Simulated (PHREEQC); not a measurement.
Consider water at 25 °C with 39 mmol/kgw MgSO4 and 0.59 mmol/kgw SrCl2. Closed to the air; pH follows from the charge balance.

Model: ion-association model, phreeqc.dat, run in PHREEQC.

Precipitation was switched off in this run.

Problem. Predict the ionic strength, density.

Solution. ionic strength 0.0872 mol/kgw; density 1.002 g/cm³.

Problem. In which forms is S present?

Solution. SO4-2 55 %, MgSO4 45 %, SrSO4 0.6 % of the S.

Saturation is exceeded, for instance for Celestite; the values hold only as long as no solid forms. Species that the database lacks are ignored.
